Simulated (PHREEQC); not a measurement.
PHREEQC input (ion-association model, phreeqc.dat):

```
SOLUTION 1
  temp 25
  units mmol/kgw
  pH 7 charge
  F 24.9
  Na 5.5
  Si 1.4
  N(-3) 2.8
END
```

Output:

```
Initial solution 1.

-----------------------------Solution composition------------------------------

	Elements           Molality       Moles

	F                 2.490e-02   2.490e-02
	N(-3)             2.800e-03   2.800e-03
	Na                5.500e-03   5.500e-03
	Si                1.400e-03   1.400e-03

----------------------------Description of solution----------------------------

                                       pH  =   2.957      Charge balance
                                       pe  =   4.000
    Specific Conductance (µS/cm,  25°C)  = 1170
                        Density (g/cm³)  =   0.99752
                               Volume (L)  =   1.00319
                        Activity of water  =   1.000
                 Ionic strength (mol/kgw)  =   1.089e-02
                       Mass of water (kg)  =   1.000e+00
                 Total alkalinity (eq/kg)  =  -1.660e-02
                       Temperature (°C)  =  25.00
                  Electrical balance (eq)  =  -5.833e-15
 Percent error, 100*(Cat-|An|)/(Cat+|An|)  =  -0.00
                               Iterations  =   8
                                  Total H  = 1.110346e+02
                                  Total O  = 5.550622e+01

----------------------------Distribution of species----------------------------

                                               Log       Log       Log    mole V
   Species          Molality    Activity  Molality  Activity     Gamma  cm³/mol

   H+              1.211e-03   1.103e-03    -2.917    -2.957    -0.041      0.00
   OH-             1.023e-11   9.172e-12   -10.990   -11.038    -0.048     -4.03
   H2O             5.551e+01   9.995e-01     1.744    -0.000     0.000     18.07
F             2.490e-02
   HF              9.552e-03   9.576e-03    -2.020    -2.019     0.001     12.50
   F-              6.458e-03   5.789e-03    -2.190    -2.237    -0.048     -1.25
   SiF6-2          1.400e-03   9.212e-04    -2.854    -3.036    -0.182     42.85
   HF2-            2.367e-04   2.127e-04    -3.626    -3.672    -0.047     22.13
   NaF             1.640e-05   1.644e-05    -4.785    -4.784     0.001      7.26
H(0)          1.718e-17
   H2              8.592e-18   8.613e-18   -17.066   -17.065     0.001     28.61
N(-3)         2.800e-03
   NH4+            2.800e-03   2.501e-03    -2.553    -2.602    -0.049     18.02
   NH3             1.289e-09   1.292e-09    -8.890    -8.889     0.001     24.42
Na            5.500e-03
   Na+             5.484e-03   4.935e-03    -2.261    -2.307    -0.046     -1.37
   NaF             1.640e-05   1.644e-05    -4.785    -4.784     0.001      7.26
   NaOH            4.515e-24   4.526e-24   -23.345   -23.344     0.001     (0)
O(0)          0.000e+00
   O2              0.000e+00   0.000e+00   -58.252   -58.251     0.001     30.40
Si            1.400e-03
   SiF6-2          1.400e-03   9.212e-04    -2.854    -3.036    -0.182     42.85
   H4SiO4          1.088e-08   1.091e-08    -7.963    -7.962     0.001     52.08
   H3SiO4-         1.624e-15   1.458e-15   -14.789   -14.836    -0.047     28.04
   H2SiO4-2        1.360e-25   8.992e-26   -24.866   -25.046    -0.180     (0)

------------------------------Saturation indices-------------------------------

  Phase               SI** log IAP   log K(298 K,   1 atm)

  Chalcedony       -4.41     -7.96   -3.55  SiO2
  H2(g)           -13.96    -17.06   -3.10  H2
  H2O(g)           -1.50     -0.00    1.50  H2O
  NH3(g)          -10.68     -8.89    1.80  NH3
  O2(g)           -55.36    -58.25   -2.89  O2
  Quartz           -3.98     -7.96   -3.98  SiO2
  SiO2(a)          -5.25     -7.96   -2.71  SiO2

**For a gas, SI = log10(fugacity). Fugacity = pressure * phi / 1 atm.
  For ideal gases, phi = 1.
```

This is a speciation only: nothing precipitates in the calculation. Species that the database lacks are ignored. SiF6-2 is the database's only silicon fluoride. Rows of some solids may be left out of the saturation table. The pe isn't typed and stays at its default of 4, so the indices of metals, sulfur and redox gases mean little. The printed conductance leaves out ions that have no diffusion coefficient in the database.
